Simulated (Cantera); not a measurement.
**Reactions in the system Li-N-O**

Standard-state values (1 bar) from the NASA 1993 polynomials, evaluated with Cantera. Values are per mole of reaction as written; species without (g) are pure solids or liquids, kept so even where they would boil at 1 bar.

6 Li(g) + 2 NO2(g) = N2O(g) + 3 Li2O

```tsv
T (K)	ΔH° (kJ)	ΔS° (J/K)	ΔG° (kJ)	log10 K
1448	-2656.4	-887.9	-1370.7	49.44
1473	-2653.7	-886.1	-1348.5	47.82
1498	-2650.9	-884.2	-1326.4	46.25
1523	-2648.1	-882.4	-1304.3	44.73
1548	-2645.3	-880.5	-1282.3	43.27
1573	-2642.5	-878.7	-1260.3	41.85
1598	-2639.7	-876.9	-1238.3	40.48
1623	-2636.8	-875.2	-1216.4	39.15
1648	-2633.9	-873.4	-1194.6	37.86
1673	-2631.0	-871.7	-1172.8	36.62
1698	-2628.1	-869.9	-1151.0	35.41
```
